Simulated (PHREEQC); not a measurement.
A PHREEQC input (ion-association model, phreeqc.dat):

```
SOLUTION 1
  temp 25
  units mol/kgw
  pH 6.59
  pe 11.8
  Na 0.0441
  K 0.0467
  Ca 0.00522
  Mg 0.00549
  Cl 0.0625
  S(6) 0.0785 as SO4
  Alkalinity 0.0323 as HCO3
  Zn 0.000302
  Ba 0.00214
  Cu(2) 2.95e-05
  Pb 0.0116
END
USE solution 1
EQUILIBRIUM_PHASES 1
  Gypsum 0 0
  CO2(g) -3.4 10
END
```

The run finishes without an error or a warning.

Its last state differs from that of the intended input:

| quantity | as run | intended |
|---|---|---|
| pH | 8.57 | 5.66 |
| ionic strength (mol/kgw) | 0.222 | 7.42e-6 |
| HCO3- (mol/kgw) | 0.00305 | 2.74e-6 |
| PbOH+ (mol/kgw) | 0.000120 | 4.84e-10 |
| HSO4- (mol/kgw) | 6.15e-9 | 1.74e-10 |
| PbHCO3+ (mol/kgw) | 2.94e-5 | 1.19e-10 |
| SI of Barite (BaSO4) | +4.34 | -4.06 |
| SI of Pb(OH)2 (Pb(OH)2) | +4.08 | -4.10 |

One thing in the input isn't as intended. What explains the difference?

Several could match; the one computed here: The fault: the units line changed with the numbers kept. The line should read `units mg/L` where the input has `units mol/kgw`.
